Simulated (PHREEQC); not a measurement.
Predominance of As at 10 °C: total As 1e-06 mol/kgw, F 0.00056, in an inert sodium salt; pH is set by adding NaOH or an inert acid, and the ionic strength runs from 0.0027 to 0.12 mol/kgw over the map. No CO2 enters from the air. The second axis is pe, inside the stability field of water, with full redox equilibrium. Only these solids could form: Arsenolite, As_native.  Each point names the form that holds most of the As.

The numbers come from PHREEQC with the ion-association model, wateq4f.dat.

Task: Which form predominates at each of these points? (1) pH 13, pe 8 (Eh 0.45 V); (2) pH 9, pe 3.5 (Eh 0.20 V); (3) pH 1, pe 14 (Eh 0.79 V); (4) pH 5, pe 9.5 (Eh 0.53 V); (5) pH 13, pe -5.5 (Eh -0.31 V); (6) pH 9, pe 5 (Eh 0.28 V).

Result: (1) AsO4-3; (2) HAsO4-2; (3) H3AsO4 (aq); (4) H2AsO4-; (5) AsO4-3; (6) HAsO4-2.

Phases and species missing from the database can't appear, and slow reactions may keep a real system off this map. Constants without temperature data keep their 25 °C values here.
